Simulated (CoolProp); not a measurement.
A single-stage vapour-compression cycle with the fluid: evaporating at 315.15 K (dew point), condensing at 357.15 K (bubble point), superheat 0 K, subcooling 2 K, compressor efficiency 0.85, no pressure losses. The same conditions are run with several fluids, on thermodynamics alone (safety and materials aside).

Computed with CoolProp (reference Helmholtz-energy equation of state of each fluid (R1336mzz(Z): McLinden 2020; R1224YDZ: Akasaka 2023; cyclohexane: Zhou 2014; cyclopentane: Gedanitz 2015; CF3OCH3 (HFE-143m): Akasaka 2012; R11: Jacobsen 1992)).

| fluid | cooling COP | pressure ratio | discharge temperature (K) | refrigerating effect (kJ/kg) | volumetric capacity (kJ/m³) |
|---|---|---|---|---|---|
| R1336mzz(Z) | 5.06 | 3.48 | 357.1 | 108 | 995 |
| R1224YDZ | 5.03 | 3.11 | 357.2 | 106 | 1710 |
| cyclohexane | 5.59 | 4.19 | 357.2 | 300 | 261 |
| cyclopentane | 5.61 | 3.53 | 360.0 | 314 | 688 |
| CF3OCH3 (HFE-143m) | 4.24 | 2.63 | 361.3 | 94.3 | 4190 |
| R11 | 5.54 | 3.10 | 363.6 | 137 | 1410 |

The compression ends wet for: R1336mzz(Z); R1224YDZ; cyclohexane.
